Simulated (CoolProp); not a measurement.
A simple Rankine cycle with isopentane: condensing at 316.15 K, boiler at 2.8 MPa, turbine inlet 463.1 K, turbine efficiency 0.65, pump efficiency 0.7, no recuperator. Each further row changes one setting.

Model: reference Helmholtz-energy equation of state, Lemmon 2006, in CoolProp. It is a short technical equation, of lower accuracy than the large ones.

```tsv
case	thermal efficiency (%)	net work (kJ/kg)	heat in (kJ/kg)	turbine exit temperature (K)	volume ratio over the turbine
as stated	12.3	69.1	563	398.9	?
turbine inlet 483.1 K	12.2	76.0	625	424.1	20.6
condensing temperature 308.15 K	?	76.0	?	395.1	29.2
boiler pressure 1.96 MPa	11.2	67.0	596	414.8	13.4
turbine efficiency 0.55	10.2	57.5	563	404.3	23.1
```

What belongs in the gaps?


- as stated, volume ratio over the turbine: 22.8
- condensing temperature 308.15 K, thermal efficiency (%): 13.1
- condensing temperature 308.15 K, heat in (kJ/kg): 582
